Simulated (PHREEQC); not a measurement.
PHREEQC input (ion-association model, wateq4f.dat):

```
SOLUTION_SPECIES
  PO4-3 + 3H+ = H3PO4  # constants of phreeqc.dat
    -log_k 21.721
    -delta_h -10.1 kJ
SOLUTION 1
  temp 90
  units mol/kgw
  pH 7 charge
  P 0.00016
  Na 0.00022
END
```

Output:

```
Initial solution 1.

-----------------------------Solution composition------------------------------

	Elements           Molality       Moles

	Na                2.200e-04   2.200e-04
	P                 1.600e-04   1.600e-04

----------------------------Description of solution----------------------------

                                       pH  =   6.801      Charge balance
                                       pe  =   4.000
                        Activity of water  =   1.000
                 Ionic strength (mol/kgw)  =   2.779e-04
                       Mass of water (kg)  =   1.000e+00
                 Total alkalinity (eq/kg)  =   6.000e-05
                       Temperature (°C)  =  90.00
                  Electrical balance (eq)  =   6.891e-13
 Percent error, 100*(Cat-|An|)/(Cat+|An|)  =   0.00
                               Iterations  =   6
                                  Total H  = 1.110127e+02
                                  Total O  = 5.550686e+01

----------------------------Distribution of species----------------------------

                                               Log       Log       Log    mole V
   Species          Molality    Activity  Molality  Activity     Gamma  cm³/mol

   OH-             2.398e-06   2.345e-06    -5.620    -5.630    -0.010     (0)
   H+              1.617e-07   1.583e-07    -6.791    -6.801    -0.009      0.00
   H2O             5.551e+01   1.000e+00     1.744    -0.000     0.000     18.66
H(0)          2.085e-25
   H2              1.042e-25   1.042e-25   -24.982   -24.982     0.000     (0)
Na            2.200e-04
   Na+             2.200e-04   2.152e-04    -3.658    -3.667    -0.010     (0)
   NaHPO4-         2.269e-08   2.220e-08    -7.644    -7.654    -0.009     (0)
O(0)          1.280e-25
   O2              6.401e-26   6.402e-26   -25.194   -25.194     0.000     (0)
P             1.600e-04
   H2PO4-          1.022e-04   1.000e-04    -3.990    -4.000    -0.009     (0)
   HPO4-2          5.774e-05   5.291e-05    -4.238    -4.276    -0.038     (0)
   NaHPO4-         2.269e-08   2.220e-08    -7.644    -7.654    -0.009     (0)
   H3PO4           4.404e-09   4.404e-09    -8.356    -8.356     0.000     (0)
   PO4-3           5.329e-10   4.378e-10    -9.273    -9.359    -0.085     (0)

------------------------------Saturation indices-------------------------------

  Phase               SI** log IAP   log K(363 K,   1 atm)

  H2(g)           -21.60    -24.98   -3.38  H2
  H2O(g)           -0.13     -0.00    0.13  H2O
  O2(g)           -22.08    -25.19   -3.11  O2

**For a gas, SI = log10(fugacity). Fugacity = pressure * phi / 1 atm.
  For ideal gases, phi = 1.
```

This is a speciation only: nothing precipitates in the calculation. H3PO4, which wateq4f.dat lacks, is added to it with the constant of phreeqc.dat. Constants without temperature data keep their 25 °C values here. Rows of some solids may be left out of the saturation table. The pe isn't typed and stays at its default of 4, so the indices of metals, sulfur and redox gases mean little. Solids whose constants lack an enthalpy keep their 25 °C log K in the table.
